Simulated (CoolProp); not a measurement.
Isopentane at 293.15 K and 0.00598 MPa is compressed adiabatically to 0.0314 MPa with isentropic efficiency 0.9. Each further row changes one setting.

Values from CoolProp's reference Helmholtz-energy equation of state, Lemmon 2006. It is a short technical equation, of lower accuracy than the large ones.

| case | work (kJ/kg) | final temperature (K) | final density (kg/m³) |
|---|---|---|---|
| as stated | 65.6 | 331.9 | 0.829 |
| efficiency 1 | 59.0 | 328.3 | 0.838 |
| efficiency 0.65 | 90.8 | 345.6 | 0.795 |
